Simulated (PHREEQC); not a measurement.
Predominance of Cd at 25 °C: total Cd 0.0001 mol/kgw, in an inert sodium salt; pH is set by adding NaOH or an inert acid, and the ionic strength runs from 0.011 to 0.54 mol/kgw over the map. No CO2 enters from the air. The second axis is log10 of total C(4) in mol/kgw; Cd is present as Cd, under 0.21 atm of O2. Solids allowed: Cd(OH)2, Otavite. Others were left out.  Each point names the form that holds most of the Cd.

Equilibrium calculation in PHREEQC: ion-association model, wateq4f.dat.

```
log total C(4) | pH from 4 to 13 in steps of 0.56
    -1 | a a a c c c c c c c c c c c b b b
  -1.5 | a a a c c c c c c c c c c c b b b
    -2 | a a a c c c c c c c c c c c b b b
  -2.5 | a a a a c c c c c c c c c c b b b
    -3 | a a a a c c c c c c c c c b b b b
  -3.5 | a a a a a c c c c c c c c b b b b
    -4 | a a a a a a c c c c c c b b b b b
  -4.5 | a a a a a a a a a a b b b b b b b
    -5 | a a a a a a a a a a b b b b b b b
  -5.5 | a a a a a a a a a a b b b b b b b
    -6 | a a a a a a a a a a b b b b b b b
  -6.5 | a a a a a a a a a a b b b b b b b
    -7 | a a a a a a a a a a b b b b b b b
```

Key: a = Cd+2, b = Cd(OH)2 (solid), c = Otavite (solid).

Phases and species missing from the database can't appear, and slow reactions may keep a real system off this map.
